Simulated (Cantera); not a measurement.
A closed system holds: 1 mol C2H6, 2.3 mol CO2, 0.72 mol N2, held at 525 K and 0.100 bar.

Method: chemical equilibrium by Gibbs-energy minimisation in Cantera with the NASA 1993 tables (ideal gas, pure condensed phases). Candidate condensed phases: C, C6H6, C7H8, C8H18, H2O; 136 gas species. Kinetics and transport are ignored.

Base state: H2O 0.474, CO2 0.265, N2 0.157, CH4 0.0764, H2 0.0278, CO 0.000179, NH3 3.28e-5 (mole fractions); condensed: C(graphite).

Q: What changes in the equilibrium state with this change: C2H6 replaced by C?

A: 
```json
[
 {"species": "CO2", "before": "0.265", "after": "0.761"},
 {"species": "N2", "before": "0.157", "after": "0.238"},
 {"species": "CO", "before": "0.000179", "after": "0.000303"},
 {"species": "H2O", "before": "0.474", "after": "0"},
 {"species": "CH4", "before": "0.0764", "after": "0"},
 {"species": "H2", "before": "0.0278", "after": "0"},
 {"species": "NH3", "before": "3.28e-5", "after": "0"},
 {"species": "C(graphite), mol", "before": "2.74", "after": "1.000"}
]
```
